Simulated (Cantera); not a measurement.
## Dilute partial oxidation

An isothermal, constant-pressure homogeneous reactor starts with C2H6 : O2 : N2 = 0.011 : 0.045 : 1 (molar parts), equivalence ratio 0.86, at 1450 K and 2.70 bar.

Cantera simulation using GRI-Mech 3.0 (53 species, 325 reactions); the numbers are that mechanism's predictions, not measurements. The temperature is held fixed by assumption; the heat of reaction is taken as removed at once.

```csv
t (s),x C2H6,x O2,x CO2,x C2H,x C2H4
2.00e-6,0.0104,0.0426,7.51e-11,<1e-12,2.04e-7
9.25e-6,0.0104,0.0426,2.26e-8,<1e-12,1.76e-5
4.28e-5,0.00759,0.0415,1.53e-5,4.41e-10,0.00216
0.000198,<1e-12,0.0129,0.00757,<1e-12,<1e-12
0.000917,<1e-12,0.00690,0.0192,<1e-12,<1e-12
0.00424,<1e-12,0.00616,0.0206,<1e-12,<1e-12
0.0196,<1e-12,0.00612,0.0207,<1e-12,<1e-12
0.0908,<1e-12,0.00612,0.0207,<1e-12,<1e-12
0.420,<1e-12,0.00612,0.0207,<1e-12,<1e-12
1.95,<1e-12,0.00612,0.0207,<1e-12,<1e-12
9.00,<1e-12,0.00612,0.0207,<1e-12,<1e-12
```
x: mole fraction; the columns are a selection and need not sum to one.

Equilibrium at this temperature and pressure: C2H6 <1e-12, O2 0.00603, CO2 0.0207, C2H <1e-12, C2H4 <1e-12 (gas phase only).
